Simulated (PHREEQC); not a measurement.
PHREEQC input (ion-association model, phreeqc.dat):

```
SOLUTION 1
  temp 25
  units mmol/kgw
  pH 7 charge
  Cl 28
  Zn 14
  B 0.098
  S(6) 2.2
END
```

Output (species under 1e-08 mol/kgw left out):

```
Initial solution 1.

-----------------------------Solution composition------------------------------

	Elements           Molality       Moles

	B                 9.800e-05   9.800e-05
	Cl                2.800e-02   2.800e-02
	S(6)              2.200e-03   2.200e-03
	Zn                1.400e-02   1.400e-02

----------------------------Description of solution----------------------------

                                       pH  =   2.446      Charge balance
                                       pe  =   4.000
    Specific Conductance (µS/cm,  25°C)  = 4321
                        Density (g/cm³)  =   0.99894
                               Volume (L)  =   1.00319
                        Activity of water  =   0.999
                 Ionic strength (mol/kgw)  =   4.401e-02
                       Mass of water (kg)  =   1.000e+00
                 Total alkalinity (eq/kg)  =  -4.400e-03
                       Temperature (°C)  =  25.00
                  Electrical balance (eq)  =   7.472e-12
 Percent error, 100*(Cat-|An|)/(Cat+|An|)  =   0.00
                               Iterations  =   8
                                  Total H  = 1.110171e+02
                                  Total O  = 5.551531e+01

----------------------------Distribution of species----------------------------

                                               Log       Log       Log    mole V
   Species          Molality    Activity  Molality  Activity     Gamma  cm³/mol

   H+              4.167e-03   3.579e-03    -2.380    -2.446    -0.066      0.00
   H2O             5.551e+01   9.992e-01     1.744    -0.000     0.000     18.07
B             9.800e-05
   H3BO3           9.800e-05   9.900e-05    -4.009    -4.004     0.004     39.23
Cl            2.800e-02
   Cl-             2.753e-02   2.264e-02    -1.560    -1.645    -0.085     18.24
   ZnCl+           4.526e-04   3.731e-04    -3.344    -3.428    -0.084    -13.93
   ZnCl2           8.758e-06   8.847e-06    -5.058    -5.053     0.004    102.03
   ZnCl3-          2.727e-07   2.248e-07    -6.564    -6.648    -0.084     16.81
S(6)          2.200e-03
   SO4-2           1.162e-03   5.559e-04    -2.935    -3.255    -0.320     15.18
   ZnSO4           7.897e-04   7.977e-04    -3.103    -3.098     0.004     21.71
   HSO4-           2.334e-04   1.934e-04    -3.632    -3.714    -0.082     40.44
   Zn(SO4)2-2      7.650e-06   3.604e-06    -5.116    -5.443    -0.327    -12.14
Zn            1.400e-02
   Zn+2            1.274e-02   6.122e-03    -1.895    -2.213    -0.318    -24.88
   ZnSO4           7.897e-04   7.977e-04    -3.103    -3.098     0.004     21.71
   ZnCl+           4.526e-04   3.731e-04    -3.344    -3.428    -0.084    -13.93
   ZnCl2           8.758e-06   8.847e-06    -5.058    -5.053     0.004    102.03
   Zn(SO4)2-2      7.650e-06   3.604e-06    -5.116    -5.443    -0.327    -12.14
   ZnCl3-          2.727e-07   2.248e-07    -6.564    -6.648    -0.084     16.81

------------------------------Saturation indices-------------------------------

  Phase               SI** log IAP   log K(298 K,   1 atm)

  H2(g)           -12.94    -16.04   -3.10  H2
  H2O(g)           -1.50     -0.00    1.50  H2O
  O2(g)           -57.40    -60.30   -2.89  O2
  Zn(OH)2(e)       -8.82      2.68   11.50  Zn(OH)2

**For a gas, SI = log10(fugacity). Fugacity = pressure * phi / 1 atm.
  For ideal gases, phi = 1.
```

This is a speciation only: nothing precipitates in the calculation. Rows of some solids may be left out of the saturation table. The pe isn't typed and stays at its default of 4, so the indices of metals, sulfur and redox gases mean little.
